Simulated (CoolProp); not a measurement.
A single-stage vapour-compression cycle with the fluid: evaporating at 213.15 K (dew point), condensing at 264.15 K (bubble point), superheat 8 K, subcooling 0 K, compressor efficiency 0.6, no pressure losses. The same conditions are run with several fluids, on thermodynamics alone (safety and materials aside).

The numbers come from the reference Helmholtz-energy equation of state of each fluid (R1234yf: Lemmon 2022; R152A: Outcalt 1996; R407C: Lemmon 2003; hydrogen chloride: Thol 2018; CH3F (R41): Lemmon 2006; CHF3 (R23): Penoncello 2003) in CoolProp. Blends and air are pseudo-pure fits.

| fluid | cooling COP | pressure ratio | discharge temperature (K) | refrigerating effect (kJ/kg) | volumetric capacity (kJ/m³) |
|---|---|---|---|---|---|
| R1234yf | 2.00 | 10.9 | 309.4 | 140 | 186 |
| R152A | 2.06 | 12.6 | 361.0 | 285 | 155 |
| R407C | 1.72 | 15.1 | 364.1 | 194 | 256 |
| hydrogen chloride | 1.84 | 5.82 | 447.4 | 331 | 2440 |
| CH3F (R41) | 1.87 | 6.27 | 393.7 | 356 | 1780 |
| CHF3 (R23) | 1.79 | 6.22 | 350.1 | 154 | 1970 |
